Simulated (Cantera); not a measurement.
Predominance diagram of Mg at 675 K against the partial pressures of O2 and CO2 (log10, bar). Cantera with NASA thermochemical tables; ideal gases at 1 bar, condensed phases pure. Candidates: Mg(s), MgCO3(s), MgO(s). Only these pure phases compete in this equilibrium. 

Problem. Which phase is stable at these pairs, and which metal-bearing vapour leads over it? (-19.4, -22.8); (-19.4, -27.5); (-6.5, -22.8); (-6.5, -32.2); (-6.5, -13.2); (-19.4, -18); (-2.2, 1)

Solution. 
```tsv
log p(O2)	log p(CO2)	phase	chief vapour	log p (bar)
-19.4	-22.8	MgO(s)	Mg	-36.6
-19.4	-27.5	MgO(s)	Mg	-36.6
-6.5	-22.8	MgO(s)	MgO	-41.4
-6.5	-32.2	MgO(s)	MgO	-41.4
-6.5	-13.2	MgO(s)	MgO	-41.4
-19.4	-18	MgO(s)	Mg	-36.6
-2.2	1	MgCO3(s)	MgO	-42.4
```
